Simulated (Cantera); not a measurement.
A closed system holds: 1 mol Pb, 0.8 mol NH3, 180 mol H2, 1.5 mol CO, held at 0.100 bar.

These are equilibrium values from Cantera (NASA tables, ideal gas, pure condensed phases), not measurements of a reactor. Candidate condensed phases: C, C6H6, C7H8, C8H18, H2O, Pb, PbO, PbO2, Pb3O4; 139 gas species. The numbers say what is thermodynamically allowed, not how fast it happens.

What share of the Pb ends up in condensed phases as a function of T (K), at 900, 950, 1000, 1050, 1100, 1150, 1200, 1250, 1300, 1350, 1400, 1450, 1500, 1550?


```
T (K)  Pb condensed (%)     as
-----  ----------------  -----
900                99.8  Pb(l)
950                99.1  Pb(l)
1000               97.0  Pb(l)
1050               91.5  Pb(l)
1100               77.8  Pb(l)
1150               46.8  Pb(l)
1200                0.0      -
1250                0.0      -
1300                0.0      -
1350                0.0      -
1400                0.0      -
1450                0.0      -
1500                0.0      -
1550                0.0      -
```
